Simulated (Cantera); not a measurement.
A perfectly stirred reactor is fed with C2H4 : O2 : N2 = 1 : 2.14 : 8.06 (molar parts), equivalence ratio 1.4, at 500000 Pa; it is adiabatic with a 350 K inlet, and is followed from long to short residence time, starting on the burning branch (τ in s: 0.1, 0.046, 0.021, 0.0093, 0.0042, 0.0019, 0.00086, 0.00039, 0.00017, 7.9e-05).

Cantera simulation using GRI-Mech 3.0 (53 species, 325 reactions); the numbers are that mechanism's predictions, not measurements. GRI-Mech 3.0 was tuned for natural gas; its chemistry of ethylene as a main component is partial and can be far from experiment.

Question: Predict: blow-out, bracketed by the residence times tried; x(C2H4) at τ = 0.100 s; x(O2) at τ = 0.100 s; x(CO) at τ = 0.100 s; x(NO2) at τ = 0.100 s; x(CO2) at τ = 0.100 s; x(C2H4) at τ = 1.90 ms; x(O2) at τ = 1.90 ms; x(CO) at τ = 1.90 ms; x(NO2) at τ = 1.90 ms; x(CO2) at τ = 1.90 ms.

Answer: 
```json
{
  "blow_out_bracketed_by_the_residence_times_tried": "burning at 79.0 µs, the shortest tried",
  "x(C2H4) at τ = 0.100 s": "8.89e-7",
  "x(O2) at τ = 0.100 s": "3.16e-5",
  "x(CO) at τ = 0.100 s": "0.104",
  "x(NO2) at τ = 0.100 s": "3.13e-9",
  "x(CO2) at τ = 0.100 s": "0.0616",
  "x(C2H4) at τ = 1.90 ms": "1.78e-5",
  "x(O2) at τ = 1.90 ms": "0.000446",
  "x(CO) at τ = 1.90 ms": "0.103",
  "x(NO2) at τ = 1.90 ms": "1.40e-8",
  "x(CO2) at τ = 1.90 ms": "0.0614"
}
```
